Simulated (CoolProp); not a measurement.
A single-stage vapour-compression cycle with the fluid: evaporating at 211.15 K (dew point), condensing at 279.15 K (bubble point), superheat 5 K, subcooling 5 K, compressor efficiency 0.9, no pressure losses. The same conditions are run with several fluids, on thermodynamics alone (safety and materials aside).

Model: reference Helmholtz-energy equation of state of each fluid (hydrogen chloride: Thol 2018; R1123: Akasaka 2020; C2F6 (R116): Lemmon 2006; R13: Platzer 1990; R507A: Lemmon 2003; ethane: Bücker 2006), in CoolProp. The equations of Platzer and Polt are older, rougher fits. Blends and air are pseudo-pure fits.

**Question.** Rank hydrogen chloride, R1123, C2F6 (R116), R13, R507A, ethane by cooling COP, highest first.

**Answer.** R507A (2.05), R1123 (2.03), hydrogen chloride (1.91), ethane (1.86), R13 (1.77), C2F6 (R116) (1.39)

```json
[
 {"fluid": "hydrogen chloride", "pressure ratio": "9.44", "discharge temperature (K)": "427.9", "refrigerating effect (kJ/kg)": "308", "volumetric capacity (kJ/m³)": "2120"},
 {"fluid": "R1123", "pressure ratio": "13.2", "discharge temperature (K)": "320.4", "refrigerating effect (kJ/kg)": "144", "volumetric capacity (kJ/m³)": "660"},
 {"fluid": "C2F6 (R116)", "pressure ratio": "9.66", "discharge temperature (K)": "286.7", "refrigerating effect (kJ/kg)": "42.1", "volumetric capacity (kJ/m³)": "778"},
 {"fluid": "R13", "pressure ratio": "8.90", "discharge temperature (K)": "311.6", "refrigerating effect (kJ/kg)": "76.3", "volumetric capacity (kJ/m³)": "1230"},
 {"fluid": "R507A", "pressure ratio": "16.5", "discharge temperature (K)": "307.2", "refrigerating effect (kJ/kg)": "129", "volumetric capacity (kJ/m³)": "332"},
 {"fluid": "ethane", "pressure ratio": "7.87", "discharge temperature (K)": "328.0", "refrigerating effect (kJ/kg)": "274", "volumetric capacity (kJ/m³)": "1730"}
]
```
